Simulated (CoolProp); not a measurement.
CF3OCH3 (HFE-143m) at several states: density (kg/m³) from the reference equation and from simpler models built on Tc = 377.9 K, pc = 36.45 bar, ω = 0.289; each cubic takes its own stable root.

The numbers come from the reference Helmholtz-energy equation of state, Akasaka 2012 in CoolProp.

```
T (K)  p (bar)          phase  reference  van der Waals  Redlich-Kwong  Soave-Redlich-Kwong  Peng-Robinson
-----  -------  -------------  ---------  -------------  -------------  -------------------  -------------
413.4     69.6  supercritical          ?          452.8          481.3                    ?          466.5
374.6       72         liquid      842.6          545.5          676.1                679.3          756.5
256.7     2.21         liquid          ?          10.86          11.07                 1025           1160
```

What belongs in the gaps?


- 413.4, reference: 533.4
- 413.4, Soave-Redlich-Kwong: 434.0
- 256.7, reference: 1217

At some of these states van der Waals, Redlich-Kwong gives the other phase, because its saturation line lies elsewhere.
